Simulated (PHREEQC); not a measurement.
PHREEQC input (ion-association model, phreeqc.dat):

```
SOLUTION 1
  temp 25
  units mmol/kgw
  pH 7 charge
  F 28.8
  Na 27
  C(4) 1 CO2(g) -1
END
```

Output (species under 1e-08 mol/kgw left out):

```
Initial solution 1.

-----------------------------Solution composition------------------------------

	Elements           Molality       Moles

	C(4)              3.417e-03   3.417e-03  Equilibrium with CO2(g)
	F                 2.880e-02   2.880e-02
	Na                2.700e-02   2.700e-02

----------------------------Description of solution----------------------------

                                       pH  =   4.318      Charge balance
                                       pe  =   4.000
    Specific Conductance (µS/cm,  25°C)  = 2523
                        Density (g/cm³)  =   0.99828
                               Volume (L)  =   1.00304
                        Activity of water  =   0.999
                 Ionic strength (mol/kgw)  =   2.676e-02
                       Mass of water (kg)  =   1.000e+00
                 Total alkalinity (eq/kg)  =  -1.800e-03
                       Total CO2 (mol/kg)  =   3.417e-03
                       Temperature (°C)  =  25.00
                  Electrical balance (eq)  =  -1.804e-14
 Percent error, 100*(Cat-|An|)/(Cat+|An|)  =  -0.00
                               Iterations  =   7
                                  Total H  = 1.110143e+02
                                  Total O  = 5.551309e+01

----------------------------Distribution of species----------------------------

                                               Log       Log       Log    mole V
   Species          Molality    Activity  Molality  Activity     Gamma  cm³/mol

   H+              5.467e-05   4.803e-05    -4.262    -4.318    -0.056      0.00
   H2O             5.551e+01   9.990e-01     1.744    -0.000     0.000     18.07
C(4)          3.417e-03
   CO2             3.380e-03   3.401e-03    -2.471    -2.468     0.003     34.43
   HCO3-           3.651e-05   3.146e-05    -4.438    -4.502    -0.065     24.87
   NaHCO3          4.031e-07   4.056e-07    -6.395    -6.392     0.003      1.80
   (CO2)2          2.110e-07   2.123e-07    -6.676    -6.673     0.003     68.87
F             2.880e-02
   F-              2.656e-02   2.259e-02    -1.576    -1.646    -0.070     -1.19
   HF              1.617e-03   1.627e-03    -2.791    -2.789     0.003     12.50
   NaF             2.962e-04   2.980e-04    -3.528    -3.526     0.003      7.26
   HF2-            1.648e-04   1.411e-04    -3.783    -3.851    -0.068     22.19
Na            2.700e-02
   Na+             2.670e-02   2.293e-02    -1.573    -1.640    -0.066     -1.29
   NaF             2.962e-04   2.980e-04    -3.528    -3.526     0.003      7.26
   NaHCO3          4.031e-07   4.056e-07    -6.395    -6.392     0.003      1.80

------------------------------Saturation indices-------------------------------

  Phase               SI** log IAP   log K(298 K,   1 atm)

  CO2(g)           -1.00     -2.47   -1.47  CO2	 Pressure   0.1 atm, phi 0.999
  H2(g)           -16.69    -19.79   -3.10  H2
  H2O(g)           -1.50     -0.00    1.50  H2O
  O2(g)           -49.91    -52.81   -2.89  O2

**For a gas, SI = log10(fugacity). Fugacity = pressure * phi / 1 atm.
  For ideal gases, phi = 1.
```

No solid was allowed to form. Species that the database lacks are ignored. Rows of some solids may be left out of the saturation table. The pe isn't typed and stays at its default of 4, so the indices of metals, sulfur and redox gases mean little.
